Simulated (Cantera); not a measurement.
An isothermal, constant-pressure homogeneous reactor starts with C2H6 : O2 : N2 = 0.013 : 0.01 : 1 (molar parts), equivalence ratio 4.5, at 1050 K and 10.0 bar.

Model: GRI-Mech 3.0 (53 species, 325 reactions), integrated in Cantera.

x: mole fraction; the columns are a selection and need not sum to one.

```json
[
 {"t (s)": "8.00e-6", "x C2H6": "0.0127", "x O2": "0.00978", "x HCN": "<1e-12", "x H2": "7.63e-12", "x CH2O": "1.32e-12", "x OH": "<1e-12", "x NO": "<1e-12"},
 {"t (s)": "2.20e-5", "x C2H6": "0.0127", "x O2": "0.00978", "x HCN": "<1e-12", "x H2": "8.43e-11", "x CH2O": "9.54e-12", "x OH": "<1e-12", "x NO": "<1e-12"},
 {"t (s)": "6.02e-5", "x C2H6": "0.0127", "x O2": "0.00978", "x HCN": "<1e-12", "x H2": "7.60e-10", "x CH2O": "6.54e-11", "x OH": "<1e-12", "x NO": "<1e-12"},
 {"t (s)": "0.000165", "x C2H6": "0.0127", "x O2": "0.00978", "x HCN": "<1e-12", "x H2": "4.87e-9", "x CH2O": "4.36e-10", "x OH": "<1e-12", "x NO": "<1e-12"},
 {"t (s)": "0.000454", "x C2H6": "0.0127", "x O2": "0.00978", "x HCN": "<1e-12", "x H2": "2.24e-8", "x CH2O": "[?]", "x OH": "2.02e-12", "x NO": "<1e-12"},
 {"t (s)": "0.00124", "x C2H6": "0.0127", "x O2": "0.00977", "x HCN": "<1e-12", "x H2": "8.79e-8", "x CH2O": "[?]", "x OH": "5.80e-12", "x NO": "<1e-12"},
 {"t (s)": "0.00341", "x C2H6": "0.0127", "x O2": "0.00977", "x HCN": "<1e-12", "x H2": "3.89e-7", "x CH2O": "[?]", "x OH": "2.82e-11", "x NO": "<1e-12"},
 {"t (s)": "0.00937", "x C2H6": "0.0127", "x O2": "0.00977", "x HCN": "<1e-12", "x H2": "2.39e-6", "x CH2O": "[?]", "x OH": "1.55e-10", "x NO": "<1e-12"},
 {"t (s)": "0.0257", "x C2H6": "0.0126", "x O2": "0.00973", "x HCN": "<1e-12", "x H2": "2.14e-5", "x CH2O": "[?]", "x OH": "8.60e-10", "x NO": "<1e-12"},
 {"t (s)": "0.0706", "x C2H6": "0.0106", "x O2": "0.00883", "x HCN": "<1e-12", "x H2": "0.000406", "x CH2O": "[?]", "x OH": "1.56e-8", "x NO": "<1e-12"},
 {"t (s)": "0.194", "x C2H6": "0.00113", "x O2": "1.18e-5", "x HCN": "1.88e-11", "x H2": "0.00492", "x CH2O": "[?]", "x OH": "8.28e-11", "x NO": "5.07e-12"},
 {"t (s)": "0.531", "x C2H6": "0.000918", "x O2": "7.25e-7", "x HCN": "1.91e-11", "x H2": "0.00511", "x CH2O": "[?]", "x OH": "2.92e-11", "x NO": "3.41e-12"},
 {"t (s)": "1.46", "x C2H6": "0.000685", "x O2": "3.58e-9", "x HCN": "1.95e-11", "x H2": "0.00530", "x CH2O": "[?]", "x OH": "2.31e-11", "x NO": "2.72e-12"},
 {"t (s)": "4.00", "x C2H6": "0.000515", "x O2": "<1e-12", "x HCN": "1.97e-11", "x H2": "0.00548", "x CH2O": "[?]", "x OH": "1.93e-11", "x NO": "3.72e-12"}
]
```

### Question
Some entries are withheld; supply them.

### Answer

- 0.000454, x CH2O: 2.97e-9
- 0.00124, x CH2O: 1.95e-8
- 0.00341, x CH2O: 1.19e-7
- 0.00937, x CH2O: 6.30e-7
- 0.0257, x CH2O: 2.64e-6
- 0.0706, x CH2O: 1.89e-5
- 0.194, x CH2O: 5.61e-5
- 0.531, x CH2O: 1.13e-5
- 1.46, x CH2O: 7.91e-7
- 4.00, x CH2O: 4.02e-8
